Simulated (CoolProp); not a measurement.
The fluid at 298.15 K and 1.81 MPa expands adiabatically to 0.123 MPa with isentropic efficiency 0.8. The same conditions are run with several fluids, on thermodynamics alone (safety and materials aside).

Computed with CoolProp (reference Helmholtz-energy equation of state of each fluid (CH3F (R41): Lemmon 2006; hydrogen chloride: Thol 2018; nitrogen: Span 2000; CHF3 (R23): Penoncello 2003)).

```csv
fluid,work (kJ/kg),final temperature (K),final phase,final density (kg/m³)
CH3F (R41),105,198.4,"two-phase, vapour fraction 0.933",2.86
hydrogen chloride,98.0,191.7,"two-phase, vapour fraction 0.925",3.15
nitrogen,131,168.7,gas,2.47
CHF3 (R23),53.7,194.6,"two-phase, vapour fraction 0.999",5.60
```
